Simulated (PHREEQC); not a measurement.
Part of a PHREEQC output (ion-association model, phreeqc.dat) (species under 1e-09 mol/kgw left out):

```
Initial solution 1.

-----------------------------Solution composition------------------------------

	Elements           Molality       Moles

	Mg                3.200e-04   3.200e-04
	Mn(2)             1.400e-01   1.400e-01
	S(6)              1.498e-01   1.498e-01

----------------------------Description of solution----------------------------

                                       pH  =   2.286      Charge balance
                                       pe  =   4.000
    Specific Conductance (µS/cm,  25°C)  = 13298
                        Density (g/cm³)  =   1.01719
                               Volume (L)  =   1.00484
                        Activity of water  =   0.996
                 Ionic strength (mol/kgw)  =   3.046e-01
                       Mass of water (kg)  =   1.000e+00
                 Total alkalinity (eq/kg)  =  -1.900e-02
                       Temperature (°C)  =  25.00
                  Electrical balance (eq)  =  -1.120e-13
 Percent error, 100*(Cat-|An|)/(Cat+|An|)  =  -0.00
                               Iterations  =  13
                                  Total H  = 1.110314e+02
                                  Total O  = 5.610550e+01

----------------------------Distribution of species----------------------------

                                               Log       Log       Log    mole V
   Species          Molality    Activity  Molality  Activity     Gamma  cm³/mol

   H+              6.617e-03   5.172e-03    -2.179    -2.286    -0.107      0.00
   H2O             5.551e+01   9.961e-01     1.744    -0.002     0.000     18.07
Mg            3.200e-04
   MgSO4           1.771e-04   1.900e-04    -3.752    -3.721     0.030      5.84
   Mg+2            1.429e-04   4.489e-05    -3.845    -4.348    -0.503    -20.77
Mn(2)         1.400e-01
   Mn+2            7.508e-02   2.169e-02    -1.124    -1.664    -0.539    -17.15
   MnSO4           6.492e-02   6.963e-02    -1.188    -1.157     0.030     22.54
S(6)          1.498e-01
   SO4-2           7.234e-02   1.806e-02    -1.141    -1.743    -0.603     16.48
   MnSO4           6.492e-02   6.963e-02    -1.188    -1.157     0.030     22.54
   HSO4-           1.238e-02   9.079e-03    -1.907    -2.042    -0.135     40.74
   MgSO4           1.771e-04   1.900e-04    -3.752    -3.721     0.030      5.84

------------------------------Saturation indices-------------------------------

  Phase               SI** log IAP   log K(298 K,   1 atm)

  H2(g)           -12.62    -15.72   -3.10  H2
  H2O(g)           -1.50     -0.00    1.50  H2O
  Hausmannite     -39.74     21.29   61.03  Mn3O4
  Manganite       -16.15      9.19   25.34  MnOOH
  O2(g)           -58.05    -60.94   -2.89  O2
  Pyrochroite     -12.29      2.91   15.20  Mn(OH)2
  Pyrolusite      -25.90     15.48   41.38  MnO2:H2O

**For a gas, SI = log10(fugacity). Fugacity = pressure * phi / 1 atm.
  For ideal gases, phi = 1.
```

Task: What share of the Mn does its main species hold, and what mean charge does dissolved Mn carry?

Result: Mn+2 holds 54 % of the Mn; over all its species the charge per Mn is 1.07.

No solid was allowed to form. Rows of some solids may be left out of the saturation table. The pe isn't typed and stays at its default of 4, so the indices of metals, sulfur and redox gases mean little.
